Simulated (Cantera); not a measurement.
Cantera run, input and output.

```python
import numpy as np
import cantera as ct

gas = ct.Solution("gri30.yaml")
gas.TPX = 1148, 2900000, {'C2H4': 1, 'O2': 1.88, 'N2': 10.9}
reactor = ct.IdealGasConstPressureReactor(gas, energy="on", clone=False)
net = ct.ReactorNet([reactor])
net.rtol, net.atol = 1e-08, 1e-16
show = ['C2H4', 'O2', 'CH3', 'CO2', 'CO', 'HO2', 'OH']
times = np.geomspace(1e-06, 0.5, 16)

steps = ct.SolutionArray(gas, extra=["t"])
rows = []
print(f"{'t/s':>10s}{'T/K':>9s}{'P/Pa':>11s}" + "".join(f"{s:>11s}" for s in show))
for t in times:
    while net.time < t:
        t_next = net.step()
        steps.append(gas.state, t=t_next)
    rows.append([np.interp(t, steps.t, y) for y in (steps.T, steps.P, *steps(*show).X.T)])
    print(f"{t:10.3e}{rows[-1][0]:9.1f}{rows[-1][1]:11.4g}" + "".join(f"{x:11.3e}" for x in rows[-1][2:]))
rate = np.gradient(steps.T, steps.t)
print("integrator steps:", len(steps.t))
if steps.T.max() > steps.T[0] + 200:
    print(f"time of steepest temperature rise: {steps.t[rate.argmax()]:.4e} s")
gas.TPX = 1148, 2900000, {'C2H4': 1, 'O2': 1.88, 'N2': 10.9}
gas.equilibrate("HP")
print(f"equilibrium (HP): T = {gas.T:.1f} K  " + "  ".join(f"{s} {gas[s].X[0]:.3e}" for s in show))
```

Output:

```
       t/s      T/K       P/Pa       C2H4         O2        CH3        CO2         CO        HO2         OH
 1.000e-06   1148.0    2.9e+06  7.257e-02  1.364e-01  9.215e-14  2.063e-20  2.829e-13  5.010e-13  2.823e-15
 2.398e-06   1148.0    2.9e+06  7.257e-02  1.364e-01  2.355e-13  1.611e-19  8.281e-13  1.453e-12  3.375e-15
 5.753e-06   1148.0    2.9e+06  7.257e-02  1.364e-01  5.476e-13  1.152e-18  2.362e-12  4.058e-12  4.154e-15
 1.380e-05   1148.0    2.9e+06  7.257e-02  1.364e-01  1.132e-12  8.212e-18  7.066e-12  1.176e-11  5.618e-15
 3.309e-05   1148.0    2.9e+06  7.257e-02  1.364e-01  1.937e-12  6.121e-17  2.231e-11  3.578e-11  7.707e-15
 7.937e-05   1148.0    2.9e+06  7.257e-02  1.364e-01  2.628e-12  4.615e-16  6.949e-11  1.082e-10  9.788e-15
 1.904e-04   1148.0    2.9e+06  7.257e-02  1.364e-01  3.450e-12  3.383e-15  2.110e-10  3.199e-10  1.296e-14
 4.566e-04   1148.0    2.9e+06  7.257e-02  1.364e-01  6.148e-12  2.619e-14  7.282e-10  1.062e-09  2.368e-14
 1.095e-03   1148.0    2.9e+06  7.257e-02  1.364e-01  2.293e-11  2.814e-13  4.076e-09  5.599e-09  9.117e-14
 2.627e-03   1148.0    2.9e+06  7.257e-02  1.364e-01  1.307e-09  2.008e-11  1.636e-07  2.077e-07  6.678e-12
 6.300e-03   2428.8    2.9e+06  9.865e-16  2.026e-06  1.332e-10  3.136e-02  1.028e-01  4.410e-09  2.574e-04
 1.511e-02   2428.8    2.9e+06  9.836e-16  2.028e-06  1.330e-10  3.136e-02  1.028e-01  4.414e-09  2.575e-04
 3.624e-02   2428.8    2.9e+06  9.836e-16  2.028e-06  1.330e-10  3.136e-02  1.028e-01  4.414e-09  2.575e-04
 8.692e-02   2428.8    2.9e+06  9.836e-16  2.028e-06  1.330e-10  3.136e-02  1.028e-01  4.414e-09  2.575e-04
 2.085e-01   2428.8    2.9e+06  9.836e-16  2.028e-06  1.330e-10  3.136e-02  1.028e-01  4.414e-09  2.575e-04
 5.000e-01   2428.8    2.9e+06  9.836e-16  2.028e-06  1.330e-10  3.136e-02  1.028e-01  4.414e-09  2.575e-04
integrator steps: 2010
time of steepest temperature rise: 3.2478e-03 s
equilibrium (HP): T = 2428.8 K  C2H4 1.069e-15  O2 2.028e-06  CH3 1.462e-10  CO2 3.136e-02  CO 1.028e-01  HO2 4.414e-09  OH 2.575e-04
```

Model: GRI-Mech 3.0 (53 species, 325 reactions), integrated in Cantera. GRI-Mech 3.0 was tuned for natural gas; its chemistry of ethylene as a main component is partial and can be far from experiment. The pressure lies above the range GRI-Mech 3.0 was tuned for (to about 10 atm).
